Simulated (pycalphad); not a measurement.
All values are pycalphad results on the COST 507 light-alloy database (1999) (1 atm), not direct measurements. The database dates from 1999; later assessments differ in places, in temperatures and in the compounds included. Amounts are mole fractions of atoms.

Give the equilibrium state of Al-6.96Si-2.78C (at.%) at 1730 K.

liquid, fraction 0.939, with 7.4 Si, 0.16 C at.%; AL4C3, fraction 0.061, with 0.39 Si, 42.9 C at.%.

Give the equilibrium state of Al-6.96Si-2.78C (at.%) at 730 K.

fcc, fraction 0.879, with 0.49 Si, <0.01 C at.%; AL4SIC4, fraction 0.063, with 11.1 Si, 44.4 C at.%; diamond (Si), fraction 0.058, with >99.99 Si, <0.01 C at.%.

Database names, with the compositions (at.%) that they take in these runs: AL4C3: Al 57 C 43; AL4SIC4: Al 44 C 44 Si 11.
